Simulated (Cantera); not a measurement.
What does this Cantera script print?

```python
import numpy as np
import cantera as ct

gas_names = """
    C CH CH2 CH3 CH4 CN C2 C2H C2H2,acetylene C2H2,vinylidene C2H3,vinyl CH3CN C2H4 C2H5 C2H6 CCN CNC
    C2N2 C3 C3H3,propargyl C3H4,allene C3H4,propyne C3H4,cyclo- C3H5,allyl C3H6,propylene C3H6,cyclo-
    C3H7,n-propyl C3H7,i-propyl C3H8 C4 C4H2 C4H4,1,3-cyclo- C4H6,butadiene C4H6,2-butyne C4H6,cyclo-
    C4H8,1-butene C4H8,cis2-buten C4H8,tr2-butene C4H8,isobutene C4H8,cyclo- C4H9,n-butyl C4H9,i-butyl
    C4H9,s-butyl C4H9,t-butyl C4H10,isobutane C4H10,n-butane C4N2 C5 C5H6,1,3cyclo- C5H8,cyclo-
    C5H10,1-pentene C5H10,cyclo- C5H11,pentyl C5H11,t-pentyl C5H12,n-pentane C5H12,i-pentane
    CH3C(CH3)2CH3 C6H2 C6H5,phenyl C6H6 C6H10,cyclo- C6H12,1-hexene C6H12,cyclo- C6H13,n-hexyl
    C7H7,benzyl C7H8 C7H14,1-heptene C7H15,n-heptyl C7H16,n-heptane C8H8,styrene C8H10,ethylbenz
    C8H16,1-octene C8H17,n-octyl C8H18,isooctane C8H18,n-octane C9H19,n-nonyl C10H8,naphthale
    C10H21,n-decyl C12H9,o-bipheny C12H10,bipheny H HCN HCCN HNC H2 N NH NH2 NH3 N2 N2H2 N2H4 Ti
""".split()
cond_names = """
    C(gr) C6H6(L) C7H8(L) C8H18(L),n-octa Ti(a) Ti(b) Ti(L) TiC(s) TiC(L) TiN(s) TiN(L)
""".split()


def load(file, names, dense=False):
    # The tables refer to 1 bar. Condensed volumes are neglected.
    table = {s.name: s for s in ct.Species.list_from_file(file)}
    out = []
    for n in names:
        d = dict(table[n].input_data)
        d["thermo"] = dict(d["thermo"], **{"reference-pressure": 1e5})
        if dense:
            d["equation-of-state"] = {"model": "constant-volume", "density": "1e6 g/cm^3"}
        out.append(ct.Species.from_dict(d))
    return out


gas = ct.Solution(thermo="ideal-gas", species=load("nasa_gas.yaml", gas_names))
cond = {s.name: ct.Solution(thermo="fixed-stoichiometry", species=[s], name=s.name)
        for s in load("nasa_condensed.yaml", cond_names, dense=True)}
atoms = {
    'Ti(NMe2)4': {'Ti': 1, 'C': 8, 'H': 24, 'N': 4},
    'N2': {'N': 2},
}
top_T = {'C(gr)': 4500}  # K; cautious upper limits of use, not melting points


def equilibrate(T, P, feed):
    n = {}
    for name, mol in feed.items():
        for a, k in atoms[name].items():
            n[a] = n.get(a, 0.0) + k * mol
    gas.TPX = T, P, n
    mass = sum(n.values()) * gas.mean_molecular_weight
    gas.equilibrate("TP")
    valid = [c for c in cond.values() if c.min_temp <= T <= top_T.get(c.name, c.max_temp)]
    mix = ct.Mixture([(gas, mass / gas.mean_molecular_weight)] + [(c, 0.0) for c in valid])
    mix.T, mix.P = T, P
    mix.equilibrate("TP", solver="vcs", rtol=1e-11, max_steps=5000)
    return mix


results = []
feed = {'Ti(NMe2)4': 1, 'N2': 37}  # mol
T = 1800  # K
for P in [10, 32, 100, 320, 1000, 3200, 10000, 32000, 100000]:
    mix = equilibrate(T, P, feed)
    results.append((T, P, feed, dict(zip(mix.species_names, mix.species_moles))))
    x = sorted(zip(gas.X, gas.species_names), reverse=True)
    print(f"T = {T:g} K  P = {P:g} Pa  gas = {mix.phase_moles(0):.4g} mol")
    print("   x: " + "  ".join(f"{s} {v:.3e}" for v, s in x if v > 0.001))
    print("   condensed (mol): " + ("  ".join(f"{mix.phase(i).name} {mix.phase_moles(i):.4g}"
          for i in range(1, mix.n_phases) if mix.phase_moles(i) > 1e-12) or "none"))
```

Result:

```
T = 1800 K  P = 10 Pa  gas = 51.44 mol
   x: N2 7.569e-01  H2 2.235e-01  H 1.693e-02  HCN 2.525e-03
   condensed (mol): C(gr) 6.861  TiC(s) 1
T = 1800 K  P = 32 Pa  gas = 51.24 mol
   x: N2 7.597e-01  H2 2.280e-01  H 9.558e-03  HCN 2.556e-03
   condensed (mol): C(gr) 6.86  TiC(s) 1
T = 1800 K  P = 100 Pa  gas = 51.14 mol
   x: N2 7.613e-01  H2 2.306e-01  H 5.437e-03  HCN 2.572e-03
   condensed (mol): C(gr) 6.859  TiC(s) 1
T = 1800 K  P = 320 Pa  gas = 51.08 mol
   x: N2 7.622e-01  H2 2.320e-01  H 3.049e-03  HCN 2.582e-03
   condensed (mol): C(gr) 6.859  TiC(s) 1
T = 1800 K  P = 1000 Pa  gas = 51.04 mol
   x: N2 7.627e-01  H2 2.328e-01  HCN 2.587e-03  H 1.728e-03
   condensed (mol): C(gr) 6.859  TiC(s) 1
T = 1800 K  P = 3200 Pa  gas = 51.02 mol
   x: N2 7.630e-01  H2 2.333e-01  HCN 2.591e-03
   condensed (mol): C(gr) 6.859  TiC(s) 1
T = 1800 K  P = 10000 Pa  gas = 51.01 mol
   x: N2 7.632e-01  H2 2.336e-01  HCN 2.592e-03
   condensed (mol): C(gr) 6.858  TiC(s) 1
T = 1800 K  P = 32000 Pa  gas = 51.01 mol
   x: N2 7.633e-01  H2 2.337e-01  HCN 2.593e-03
   condensed (mol): C(gr) 6.858  TiC(s) 1
T = 1800 K  P = 100000 Pa  gas = 50.5 mol
   x: N2 7.610e-01  H2 2.360e-01  HCN 2.602e-03
   condensed (mol): C(gr) 7.857  TiN(s) 1
```

Cantera equilibrium calculation (NASA polynomials, part measured and part estimated; ideal gas, pure solids and liquids). The feed counts by its element totals alone. TiN, TiC: taken at fixed stoichiometry. Condensed phases not in the tables: solid solutions among these carbides, nitrides and lower oxides.
